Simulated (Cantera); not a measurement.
## Equilibrium for hydrogen reduction and annealing atmospheres: FeS + H₂ + H₂O

Input: 1 mol FeS, 0.81 mol H₂, 6.2 mol H₂O.

Method: chemical equilibrium by Gibbs-energy minimisation in Cantera with the NASA 1993 tables (ideal gas, pure condensed phases). Candidate condensed phases: Fe, FeO, Fe(OH)₂, Fe(OH)₃, FeS, FeSO₄, FeS₂, Fe₂O₃, Fe₂(SO₄)₃, Fe₃O₄, H₂O, H₂SO₄, S; 22 gas species. Metal and sulfide melt together well below either melting point, which pure phases cannot show. Mutual solubility and eutectic melting of coexisting phases are not modelled. The tables' stoichiometric FeO is somewhat more stable than real wüstite, so its field is too wide. FeO, FeS: taken at fixed stoichiometry. Rates play no part.

Stable condensed phases:

```
T in K \ P in Pa
              10      42     180     750    3200   13000   56000  240000 1000000
   1548        A       A       A       A       B       B       B       B       B
   1523        A       A       A       A       B       B       B       B       B
   1498        A       A       A       A       B       B       B       B       B
   1473        A       A       A       A       B       B       B       B       B
   1448        A       A       A       B       B       B       B       B       B
   1423        A       A       A       B       B       B       B       B       B
   1398        A       A       A       B       B       B       B       B       B
   1373        A       A       A       B       B       B       B       B       B
   1348        A       A       B       B       B       B       B       B       B
   1323        A       A       B       B       B       B       B       B       B
   1298        A       A       B       B       B       B       B       B       B
```

A: FeO; B: FeO + FeS.
